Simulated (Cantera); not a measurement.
Predominance diagram of Cu at 702 °C against the partial pressures of O₂ and H₂O (log10, bar). Cantera with NASA thermochemical tables; ideal gases at 1 bar, condensed phases pure. Candidates: Cu(s), CuO(s), Cu(OH)₂(s), Cu₂O(s). Only these pure phases compete in this equilibrium. 

```
log p(H₂O) \ log p(O₂)
        columns: -42, -40.2, -38.3, -36.5, -34.7, -32.9, -31, -29.2, -27.4, -25.6, -23.7, -21.9, -20.1, -18.3, -16.4, -14.6, -12.8, -11, -9.1, -7.3, -5.5, -3.7, -1.8, 0
      0  A A A A A A A A A A A B B B B B B B C C C D D D
   -2.1  A A A A A A A A A B B B B B B B B B C C C D D D
   -4.2  A A A A A A B B B B B B B B B B B B C C C D D D
   -6.3  A A A A B B B B B B B B B B B B B B C C C D D D
   -8.4  A A B B B B B B B B B B B B B B B B C C C D D D
  -10.5  B B B B B B B B B B B B B B B B B B C C C D D D
  -12.6  B B B B B B B B B B B B B B B B B B C C C D D D
  -14.7  B B B B B B B B B B B B B B B B B B C C C D D D
  -16.8  B B B B B B B B B B B B B B B B B B C C C D D D
  -18.9  B B B B B B B B B B B B B B B B B B C C C D D D
    -21  B B B B B B B B B B B B B B B B B B C C C D D D
```

A: out of reach (another gas would pass 10 bar, or a non-metal would condense); B: Cu(s); C: Cu₂O(s); D: CuO(s).
